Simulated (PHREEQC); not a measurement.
Part of a PHREEQC output (ion-association model, phreeqc.dat) (species under 1e-09 mol/kgw left out):

```
Initial solution 1.

-----------------------------Solution composition------------------------------

	Elements           Molality       Moles

	B                 2.516e-05   2.516e-05
	Ca                2.844e-03   2.844e-03
	Cl                6.685e-03   6.685e-03
	K                 5.984e-04   5.984e-04
	Mg                5.512e-03   5.512e-03
	Na                8.526e-03   8.526e-03
	S(6)              1.155e-02   1.155e-02

----------------------------Description of solution----------------------------

                                       pH  =   2.800
                                       pe  =   9.400
    Specific Conductance (µS/cm,  20°C)  = 2671
                        Density (g/cm³)  =   0.99986
                               Volume (L)  =   1.00196
                        Activity of water  =   0.999
                 Ionic strength (mol/kgw)  =   3.748e-02
                       Mass of water (kg)  =   1.000e+00
                 Total alkalinity (eq/kg)  =  -2.522e-03
                       Temperature (°C)  =  20.00
                  Electrical balance (eq)  =  -1.436e-03
 Percent error, 100*(Cat-|An|)/(Cat+|An|)  =  -3.08
                               Iterations  =   4
                                  Total H  = 1.110150e+02
                                  Total O  = 5.555251e+01

----------------------------Distribution of species----------------------------

                                               Log       Log       Log    mole V
   Species          Molality    Activity  Molality  Activity     Gamma  cm³/mol

   H+              1.829e-03   1.585e-03    -2.738    -2.800    -0.062      0.00
   H2O             5.551e+01   9.994e-01     1.744    -0.000     0.000     18.05
B             2.516e-05
   H3BO3           2.516e-05   2.538e-05    -4.599    -4.596     0.004     38.83
Ca            2.844e-03
   Ca+2            2.086e-03   1.067e-03    -2.681    -2.972    -0.291    -17.77
   CaSO4           7.500e-04   7.565e-04    -3.125    -3.121     0.004      7.30
   CaHSO4+         8.772e-06   7.358e-06    -5.057    -5.133    -0.076     (0)
Cl            6.685e-03
   Cl-             6.685e-03   5.574e-03    -2.175    -2.254    -0.079     18.05
K             5.984e-04
   K+              5.831e-04   4.855e-04    -3.234    -3.314    -0.080      8.97
   KSO4-           1.530e-05   1.293e-05    -4.815    -4.888    -0.073     34.11
Mg            5.512e-03
   Mg+2            3.826e-03   1.995e-03    -2.417    -2.700    -0.283    -21.21
   MgSO4           1.685e-03   1.700e-03    -2.773    -2.770     0.004      5.63
Na            8.526e-03
   Na+             8.358e-03   7.037e-03    -2.078    -2.153    -0.075     -1.53
   NaSO4-          1.674e-04   1.415e-04    -3.776    -3.849    -0.073     15.28
S(6)          1.155e-02
   SO4-2           8.244e-03   4.143e-03    -2.084    -2.383    -0.299     14.38
   MgSO4           1.685e-03   1.700e-03    -2.773    -2.770     0.004      5.63
   CaSO4           7.500e-04   7.565e-04    -3.125    -3.121     0.004      7.30
   HSO4-           6.840e-04   5.737e-04    -3.165    -3.241    -0.076     40.05
   NaSO4-          1.674e-04   1.415e-04    -3.776    -3.849    -0.073     15.28
   KSO4-           1.530e-05   1.293e-05    -4.815    -4.888    -0.073     34.11
   CaHSO4+         8.772e-06   7.358e-06    -5.057    -5.133    -0.076     (0)

------------------------------Saturation indices-------------------------------

  Phase               SI** log IAP   log K(293 K,   1 atm)

  Gypsum           -0.77     -5.36   -4.58  CaSO4:2H2O
  H2(g)           -24.44    -27.53   -3.09  H2
  H2O(g)           -1.63     -0.00    1.63  H2O
  Halite           -5.97     -4.41    1.57  NaCl
  O2(g)           -36.11    -38.97   -2.85  O2
  Sylvite          -6.44     -5.57    0.87  KCl

**For a gas, SI = log10(fugacity). Fugacity = pressure * phi / 1 atm.
  For ideal gases, phi = 1.
```

**Question.** What share of the Na does its main species hold, and what mean charge does dissolved Na carry?

**Answer.** Na+ holds 98 % of the Na; over all its species the charge per Na is 0.96.

This is a speciation only: nothing precipitates in the calculation. Complexes and solids missing from the database can't appear. Rows of some solids may be left out of the saturation table.
